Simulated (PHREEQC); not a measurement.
PHREEQC input (Pitzer model, pitzer.dat):

```
SOLUTION 1
  temp 25
  pressure 100
  units mol/kgw
  pH 7 charge
  C(4) 0.0073
  K 0.0046
  Na 0.0054
END
```

Output (species under 1e-08 mol/kgw left out):

```
Initial solution 1.

-----------------------------Solution composition------------------------------

	Elements           Molality       Moles

	C(4)              7.300e-03   7.300e-03
	K                 4.600e-03   4.600e-03
	Na                5.400e-03   5.400e-03

----------------------------Description of solution----------------------------

                                       pH  =   9.871      Charge balance
                                       pe  =   4.000
    Specific Conductance (µS/cm,  25°C)  = 1093
                        Density (g/cm³)  =   1.00208
                               Volume (L)  =   0.99867
                        Activity of water  =   1.000
                 Ionic strength (mol/kgw)  =   1.261e-02
                       Mass of water (kg)  =   1.000e+00
                 Total alkalinity (eq/kg)  =   1.000e-02
                       Total CO2 (mol/kg)  =   7.300e-03
                       Temperature (°C)  =  25.00
                           Pressure (atm)  = 100.00
                  Electrical balance (eq)  =  -8.781e-12
 Percent error, 100*(Cat-|An|)/(Cat+|An|)  =  -0.00
                               Iterations  =  13
                         Gamma iterations  =   3
                      Osmotic coefficient  =   0.95357
                         Density of water  =   1.00148
                                  Total H  = 1.110172e+02
                                  Total O  = 5.552821e+01

----------------------------Distribution of species----------------------------

                                                    MacInnes  MacInnes
                                MacInnes       Log       Log       Log    mole V
   Species          Molality    Activity  Molality  Activity     Gamma  cm³/mol

   OH-             9.185e-05   8.203e-05    -4.037    -4.086    -0.049     -3.66
   H2O             5.551e+01   9.997e-01     1.744    -0.000     0.000     17.99
C(4)          7.300e-03
   HCO3-           4.690e-03   4.326e-03    -2.329    -2.364    -0.035     24.94
   CO3-2           2.609e-03   1.645e-03    -2.583    -2.784    -0.200     -2.71
   CO2             1.143e-06   1.145e-06    -5.942    -5.941     0.001     34.39
K             4.600e-03
   K+              4.600e-03   4.074e-03    -2.337    -2.390    -0.053      9.40
Na            5.400e-03
   Na+             5.400e-03   4.927e-03    -2.268    -2.307    -0.040     -1.05

------------------------------Saturation indices-------------------------------

  Phase               SI** log IAP   log K(298 K, 100 atm)

  CO2(g)           -4.41     -5.94   -1.53  CO2
  H2O(g)           -1.47     -0.00    1.47  H2O
  Kalicinite       -5.09    -15.04   -9.95  KHCO3
  Nahcolite        -4.29    -14.96  -10.67  NaHCO3
  Natron           -6.27     -7.40   -1.13  Na2CO3:10H2O
  Trona           -11.11    -22.36  -11.25  Na3H(CO3)2:2H2O

**For a gas, SI = log10(fugacity). Fugacity = pressure * phi / 1 atm.
  For ideal gases, phi = 1.
```

This is a speciation only: nothing precipitates in the calculation. Complexes and solids missing from the database can't appear. Under pressure, the constants of complexes without a molar volume in the database are unreliable. Rows of some solids may be left out of the saturation table. The pe isn't typed and stays at its default of 4, so the indices of metals, sulfur and redox gases mean little. Solids without a molar volume get a wrong pressure term in the table.
